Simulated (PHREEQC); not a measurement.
Part of a PHREEQC output (ion-association model, phreeqc.dat) (species under 1e-09 mol/kgw left out):

```
Initial solution 1.

-----------------------------Solution composition------------------------------

	Elements           Molality       Moles

	Cl                6.800e-01   6.800e-01
	Cu(2)             2.000e-02   2.000e-02
	K                 6.800e-01   6.800e-01
	N(5)              4.000e-02   4.000e-02
	S(6)              1.100e-03   1.100e-03

----------------------------Description of solution----------------------------

                                       pH  =   2.791      Charge balance
                                       pe  =   4.000
    Specific Conductance (µS/cm,  47°C)  = 107845
                        Density (g/cm³)  =   1.02225
                               Volume (L)  =   1.03160
                        Activity of water  =   0.976
                 Ionic strength (mol/kgw)  =   7.189e-01
                       Mass of water (kg)  =   1.000e+00
                 Total alkalinity (eq/kg)  =  -2.200e-03
                       Temperature (°C)  =  47.00
                  Electrical balance (eq)  =   4.304e-15
 Percent error, 100*(Cat-|An|)/(Cat+|An|)  =   0.00
                               Iterations  =  10
                                  Total H  = 1.110146e+02
                                  Total O  = 5.563062e+01

----------------------------Distribution of species----------------------------

                                               Log       Log       Log    mole V
   Species          Molality    Activity  Molality  Activity     Gamma  cm³/mol

   H+              2.170e-03   1.618e-03    -2.664    -2.791    -0.127      0.00
   H2O             5.551e+01   9.760e-01     1.744    -0.011     0.000     18.21
Cl            6.800e-01
   Cl-             6.677e-01   4.112e-01    -0.175    -0.386    -0.211     19.13
   CuCl+           9.529e-03   5.850e-03    -2.021    -2.233    -0.212     -1.98
   CuCl2           1.366e-03   1.612e-03    -2.864    -2.793     0.072     50.38
   CuCl3-          5.508e-06   3.382e-06    -5.259    -5.471    -0.212     (0)
   CuCl4-2         6.274e-08   1.120e-08    -7.202    -7.951    -0.748     (0)
Cu(2)         2.000e-02
   CuCl+           9.529e-03   5.850e-03    -2.021    -2.233    -0.212     -1.98
   Cu+2            9.066e-03   1.938e-03    -2.043    -2.713    -0.670    -25.41
   CuCl2           1.366e-03   1.612e-03    -2.864    -2.793     0.072     50.38
   CuSO4           3.272e-05   3.861e-05    -4.485    -4.413     0.072     15.17
   CuCl3-          5.508e-06   3.382e-06    -5.259    -5.471    -0.212     (0)
   CuCl4-2         6.274e-08   1.120e-08    -7.202    -7.951    -0.748     (0)
   CuOH+           1.905e-08   1.169e-08    -7.720    -7.932    -0.212     (0)
   Cu2(OH)2+2      1.504e-09   4.575e-10    -8.823    -9.340    -0.517     (0)
K             6.800e-01
   K+              6.795e-01   4.131e-01    -0.168    -0.384    -0.216     10.22
   KSO4-           5.303e-04   3.514e-04    -3.275    -3.454    -0.179     35.29
N(5)          4.000e-02
   NO3-            4.000e-02   2.280e-02    -1.398    -1.642    -0.244     31.84
S(6)          1.100e-03
   KSO4-           5.303e-04   3.514e-04    -3.275    -3.454    -0.179     35.29
   SO4-2           5.068e-04   8.468e-05    -3.295    -4.072    -0.777     19.80
   CuSO4           3.272e-05   3.861e-05    -4.485    -4.413     0.072     15.17
   HSO4-           3.013e-05   2.238e-05    -4.521    -4.650    -0.129     42.05

------------------------------Saturation indices-------------------------------

  Phase               SI** log IAP   log K(320 K,   1 atm)

  H2(g)           -13.69    -16.82   -3.13  H2
  H2O(g)           -0.99     -0.01    0.98  H2O
  O2(g)           -49.13    -52.15   -3.02  O2
  Sylvite          -1.77     -0.77    1.00  KCl

**For a gas, SI = log10(fugacity). Fugacity = pressure * phi / 1 atm.
  For ideal gases, phi = 1.
```

**Question.** What share of the Cl does its main species hold, and what mean charge does dissolved Cl carry?

**Answer.** Cl- holds 98 % of the Cl; over all its species the charge per Cl is -0.97.

Precipitation was switched off in this run. Caution: at this ionic strength the ion-association model is outside its range; a Pitzer model would be the better tool where its parameters exist. Away from 25 °C the constants follow the database's enthalpies or fits; those with neither stay at their 25 °C values. Rows of some solids may be left out of the saturation table. The pe isn't typed and stays at its default of 4, so the indices of metals, sulfur and redox gases mean little. Solids whose constants lack an enthalpy keep their 25 °C log K in the table.
